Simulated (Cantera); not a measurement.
**Adiabatic ignition**

An adiabatic, constant-volume homogeneous reactor starts with 8.93 % C2H4, 19.1 % O2, 72.0 % N2, equivalence ratio 1.4, at 1300 K and 19.0 bar.

Cantera simulation using GRI-Mech 3.0 (53 species, 325 reactions); the numbers are that mechanism's predictions, not measurements. GRI-Mech 3.0 was tuned for natural gas; its chemistry of ethylene as a main component is partial and can be far from experiment. The pressure lies above the range GRI-Mech 3.0 was tuned for (to about 10 atm). Above 3000 K some thermodynamic fits are extrapolated.

```
t (s)     T (K)  P (bar)  x C2H4     x O2      x CO   x H2O2    x CH2O
--------  -----  -------  ------  -------  --------  -------  --------
2.00e-6    1300     19.0  0.0893    0.191  2.78e-10   <1e-12  1.11e-10
6.54e-6    1300     19.0  0.0893    0.191   1.47e-9   <1e-12  6.12e-10
2.14e-5    1300     19.0  0.0893    0.191   1.31e-8   <1e-12   5.72e-9
7.00e-5    1300     19.0  0.0893    0.191   7.41e-7  2.70e-9   3.32e-7
0.000229   3279     52.5  <1e-12  0.00214     0.117  9.88e-7   9.24e-8
0.000749   3279     52.5  <1e-12  0.00214     0.117  9.88e-7   9.24e-8
0.00245    3279     52.5  <1e-12  0.00214     0.117  9.88e-7   9.24e-8
0.00801    3279     52.5  <1e-12  0.00214     0.117  9.88e-7   9.24e-8
0.0262     3279     52.5  <1e-12  0.00214     0.117  9.88e-7   9.24e-8
0.0857     3279     52.5  <1e-12  0.00214     0.117  9.88e-7   9.24e-8
0.280      3279     52.5  <1e-12  0.00214     0.117  9.88e-7   9.24e-8
0.917      3279     52.5  <1e-12  0.00214     0.117  9.88e-7   9.24e-8
3.00       3279     52.5  <1e-12  0.00214     0.117  9.88e-7   9.24e-8
```
x: mole fraction; the columns are a selection and need not sum to one.

```json
{
 "time_of_steepest_temperature_rise": "0.111 ms",
 "temperature at 3.00 s": "3279 K",
 "equilibrium_temperature": "3279 K",
 "x(C2H4) at 3.00 s": "<1e-12 (gas-phase equilibrium <1e-12)",
 "x(O2) at 3.00 s": "0.00214 (gas-phase equilibrium 0.00214)",
 "x(CO) at 3.00 s": "0.117 (gas-phase equilibrium 0.117)"
}
```
